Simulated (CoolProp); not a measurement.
The fluid at 318.9 K and 0.22 MPa is compressed adiabatically to 1.24 MPa with isentropic efficiency 0.8. The same conditions are run with several fluids, on thermodynamics alone (safety and materials aside).

The numbers come from the reference Helmholtz-energy equation of state of each fluid (R115: Lemmon 2016; C3F8 (R218): Lemmon 2006; R1123: Akasaka 2020; ammonia: Gao 2020; vinyl chloride: Thol 2022) in CoolProp.

Problem. Rank R115, C3F8 (R218), R1123, ammonia, vinyl chloride by work (kJ/kg), highest first.

Solution. ammonia (402), vinyl chloride (98.7), R1123 (74.7), R115 (36.9), C3F8 (R218) (29.4)

```csv
fluid,final temperature (K),final density (kg/m³)
R115,374.5,69.6
C3F8 (R218),361.5,91.0
R1123,403.9,31.8
ammonia,497.7,5.20
vinyl chloride,427.7,23.6
```
